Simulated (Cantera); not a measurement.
Standard-state values (1 bar) from the NASA 1993 polynomials, evaluated with Cantera. Values are per mole of reaction as written; species without (g) are pure solids or liquids, kept so even where they would boil at 1 bar. VN, VO: taken at fixed stoichiometry.

Q: Between 973 and 1223 K, where is each reaction favourable under standard conditions?
- 2 N2O(g) + 2 VO → 2 N2(g) + V2O4
- 5 O3(g) + 6 VN → 3 N2O(g) + 6 VO2(g)

A: 
- 2 N2O(g) + 2 VO → 2 N2(g) + V2O4: ΔG° is -716 kJ at 973 K and -716 kJ at 1223 K; it stays negative (K > 1). ΔH° is -717 kJ and ΔS° -1 J/K at 1223 K.
- 5 O3(g) + 6 VN → 3 N2O(g) + 6 VO2(g): ΔG° is -1335 kJ at 973 K and -1517 kJ at 1223 K; it stays negative (K > 1). ΔH° is -638 kJ and ΔS° 719 J/K at 1223 K.
